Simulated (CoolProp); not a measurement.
The fluid at 397.8 K and 0.26 MPa is throttled through a valve to 0.0705 MPa with no heat exchange. The same conditions are run with several fluids, on thermodynamics alone (safety and materials aside).

Model: reference Helmholtz-energy equation of state of each fluid (CF3OCH3 (HFE-143m): Akasaka 2012; R236FA: Pan 2012; R1234ze(E): Thol 2016; CHF3 (R23): Penoncello 2003; propylene: Lemmon 2013), in CoolProp.

Task: Rank CF3OCH3 (HFE-143m), R236FA, R1234ze(E), CHF3 (R23), propylene by temperature change (K), highest first.

Result: CHF3 (R23) (-1.1), propylene (-1.4), R1234ze(E) (-1.6), R236FA (-1.7), CF3OCH3 (HFE-143m) (-1.8)

| fluid | final density (kg/m³) |
|---|---|
| CF3OCH3 (HFE-143m) | 2.16 |
| R236FA | 3.28 |
| R1234ze(E) | 2.46 |
| CHF3 (R23) | 1.50 |
| propylene | 0.904 |
